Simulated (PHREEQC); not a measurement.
PHREEQC input (ion-association model, wateq4f.dat):

```
SOLUTION 1
  temp 20
  units mol/kgw
  pH 7 charge
  N(-3) 0.011
  C(4) 0.00203
  K 0.0038
END
```

Output (species under 1e-12 mol/kgw left out):

```
Initial solution 1.

-----------------------------Solution composition------------------------------

	Elements           Molality       Moles

	C(4)              2.030e-03   2.030e-03
	K                 3.800e-03   3.800e-03
	N(-3)             1.100e-02   1.100e-02

----------------------------Description of solution----------------------------

                                       pH  =  10.868      Charge balance
                                       pe  =   4.000
                        Activity of water  =   1.000
                 Ionic strength (mol/kgw)  =   5.810e-03
                       Mass of water (kg)  =   1.000e+00
                 Total alkalinity (eq/kg)  =   1.480e-02
                       Total CO2 (mol/kg)  =   2.030e-03
                       Temperature (°C)  =  20.00
                  Electrical balance (eq)  =  -4.337e-19
 Percent error, 100*(Cat-|An|)/(Cat+|An|)  =  -0.00
                               Iterations  =   9
                                  Total H  = 1.110468e+02
                                  Total O  = 5.551285e+01

----------------------------Distribution of species----------------------------

                                               Log       Log       Log    mole V
   Species          Molality    Activity  Molality  Activity     Gamma  cm³/mol

   OH-             5.435e-04   5.009e-04    -3.265    -3.300    -0.035     (0)
   H+              1.457e-11   1.355e-11   -10.837   -10.868    -0.031      0.00
   H2O             5.551e+01   9.997e-01     1.744    -0.000     0.000     18.05
C(4)          2.030e-03
   CO3-2           1.618e-03   1.183e-03    -2.791    -2.927    -0.136     (0)
   HCO3-           4.118e-04   3.808e-04    -3.385    -3.419    -0.034     (0)
   CO2             1.242e-08   1.244e-08    -7.906    -7.905     0.001     (0)
K             3.800e-03
   K+              3.800e-03   3.503e-03    -2.420    -2.456    -0.035     (0)
N(-3)         1.100e-02
   NH3             1.061e-02   1.061e-02    -1.974    -1.974     0.000     (0)
   NH4+            3.916e-04   3.614e-04    -3.407    -3.442    -0.035     (0)

------------------------------Saturation indices-------------------------------

  Phase               SI** log IAP   log K(293 K,   1 atm)

  CO2(g)           -6.50     -7.91   -1.41  CO2
  H2(g)           -29.74    -32.86   -3.13  H2
  H2O(g)           -1.64     -0.00    1.64  H2O
  NH3(g)           -3.85     -1.97    1.87  NH3
  O2(g)           -25.44    -28.29   -2.85  O2

**For a gas, SI = log10(fugacity). Fugacity = pressure * phi / 1 atm.
  For ideal gases, phi = 1.
```

Precipitation was switched off in this run. Species that the database lacks are ignored. Rows of some solids may be left out of the saturation table. The pe isn't typed and stays at its default of 4, so the indices of metals, sulfur and redox gases mean little.
